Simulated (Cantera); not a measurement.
**Silicon carbide growth: Si(CH3)4 + C2H4 + H2**

Charge: 1 mol Si(CH3)4, 0.033 mol C2H4, 2.3 mol H2.

These are equilibrium values from Cantera (NASA tables, ideal gas, pure condensed phases), not measurements of a reactor. Candidate condensed phases: C, C6H6, C7H8, C8H18, Si, SiC; 87 gas species. Rates play no part.

Map the stable condensed phases over T = 2048, 2098, 2148, 2198, 2248, 2298, 2348, 2398, 2448, 2498 K and P in Pa = 100, 200, 400, 790, 1600, 3200, 6300, 13000, 25000, 50000, 100000.


```
T in K \ P in Pa
            100    200    400    790   1600   3200   6300  13000  25000  50000 100000
   2498       A      A      A      A      A      B      B      B      B      B      B
   2448       A      A      A      A      B      B      B      B      B      B      B
   2398       A      A      A      B      B      B      B      B      B      B      B
   2348       A      A      B      B      B      B      B      B      B      B      B
   2298       A      B      B      B      B      B      B      B      B      B      B
   2248       B      B      B      B      B      B      B      B      B      B      B
   2198       B      B      B      B      B      B      B      B      B      B      B
   2148       B      B      B      B      B      B      B      B      B      B      B
   2098       B      B      B      B      B      B      B      B      B      B      B
   2048       B      B      B      B      B      B      B      B      B      B      B
```
A: C; B: C + SiC.
